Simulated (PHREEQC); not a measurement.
Part of a PHREEQC output (ion-association model, wateq4f.dat) (species under 1e-09 mol/kgw left out):

```
Initial solution 1.

-----------------------------Solution composition------------------------------

	Elements           Molality       Moles

	Cu(2)             1.400e-02   1.400e-02
	Mg                2.000e-02   2.000e-02
	S(6)              3.423e-02   3.423e-02

----------------------------Description of solution----------------------------

                                       pH  =   3.672      Charge balance
                                       pe  =   4.000
                        Activity of water  =   0.999
                 Ionic strength (mol/kgw)  =   7.845e-02
                       Mass of water (kg)  =   1.000e+00
                 Total alkalinity (eq/kg)  =  -4.600e-04
                       Temperature (°C)  =  25.00
                  Electrical balance (eq)  =   3.254e-15
 Percent error, 100*(Cat-|An|)/(Cat+|An|)  =   0.00
                               Iterations  =  10
                                  Total H  = 1.110129e+02
                                  Total O  = 5.564314e+01

----------------------------Distribution of species----------------------------

                                               Log       Log       Log    mole V
   Species          Molality    Activity  Molality  Activity     Gamma  cm³/mol

   H+              2.545e-04   2.126e-04    -3.594    -3.672    -0.078      0.00
   H2O             5.551e+01   9.991e-01     1.744    -0.000     0.000     18.07
Cu(2)         1.400e-02
   Cu+2            8.345e-03   3.575e-03    -2.079    -2.447    -0.368     (0)
   CuSO4           5.655e-03   5.758e-03    -2.248    -2.240     0.008     (0)
   CuOH+           2.137e-07   1.680e-07    -6.670    -6.775    -0.104     (0)
   Cu2(OH)2+2      3.090e-08   1.235e-08    -7.510    -7.908    -0.398     (0)
   Cu(OH)2         1.620e-09   1.649e-09    -8.791    -8.783     0.008     (0)
Mg            2.000e-02
   Mg+2            1.120e-02   4.846e-03    -1.951    -2.315    -0.364     (0)
   MgSO4           8.802e-03   8.963e-03    -2.055    -2.048     0.008     (0)
S(6)          3.423e-02
   SO4-2           1.957e-02   7.889e-03    -1.708    -2.103    -0.395     (0)
   MgSO4           8.802e-03   8.963e-03    -2.055    -2.048     0.008     (0)
   CuSO4           5.655e-03   5.758e-03    -2.248    -2.240     0.008     (0)
   HSO4-           2.058e-04   1.631e-04    -3.687    -3.788    -0.101     (0)

------------------------------Saturation indices-------------------------------

  Phase               SI** log IAP   log K(298 K,   1 atm)

  Antlerite        -3.05      5.24    8.29  Cu3(OH)4SO4
  Brochantite      -5.20     10.14   15.34  Cu4(OH)6SO4
  Brucite         -11.81      5.03   16.84  Mg(OH)2
  Chalcanthite     -1.91     -4.55   -2.64  CuSO4:5H2O
  Cu(OH)2          -3.74      4.90    8.64  Cu(OH)2
  CuOCuSO4        -11.18      0.35   11.53  CuO:CuSO4
  CuSO4            -7.56     -4.55    3.01  CuSO4
  Epsomite         -2.28     -4.42   -2.14  MgSO4:7H2O
  H2(g)           -15.34    -18.49   -3.15  H2
  H2O(g)           -1.51     -0.00    1.51  H2O
  Langite          -6.65     10.14   16.79  Cu4(OH)6SO4:H2O
  O2(g)           -52.50    -55.39   -2.89  O2
  Tenorite         -2.72      4.90    7.62  CuO

**For a gas, SI = log10(fugacity). Fugacity = pressure * phi / 1 atm.
  For ideal gases, phi = 1.
```

Question: What share of the S does its main species hold, and what mean charge does dissolved S carry?

Answer: SO4-2 holds 57 % of the S; over all its species the charge per S is -1.15.

No solid was allowed to form. Rows of some solids may be left out of the saturation table. The pe isn't typed and stays at its default of 4, so the indices of metals, sulfur and redox gases mean little.
